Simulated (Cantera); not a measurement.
Reactions in the system Cr-N-O

Source: NASA polynomial tables (part measured, part estimated), evaluated in Cantera. Values are per mole of reaction as written; species without (g) are pure solids or liquids, kept so even where they would boil at 1 bar.

4 CrN + 7 O₂(g) ⇌ 2 Cr₂O₃ + 4 NO₂(g)

| T (K) | ΔH° (kJ) | ΔS° (J/K) | ΔG° (kJ) | log10 K |
|---|---|---|---|---|
| 300 | -1664.3 | -464.7 | -1524.8 | 265.50 |
| 1123 | -1664.1 | -469.7 | -1136.6 | 52.87 |
| 1173 | -1663.6 | -469.3 | -1113.1 | 49.57 |
| 1223 | -1663.1 | -468.9 | -1089.7 | 46.54 |
| 1273 | -1662.6 | -468.5 | -1066.2 | 43.75 |
| 1323 | -1662.2 | -468.1 | -1042.8 | 41.17 |
| 1373 | -1661.7 | -467.8 | -1019.4 | 38.78 |
| 1423 | -1661.2 | -467.4 | -996.1 | 36.56 |
| 1473 | -1660.8 | -467.1 | -972.7 | 34.49 |
| 1523 | -1660.3 | -466.8 | -949.3 | 32.56 |
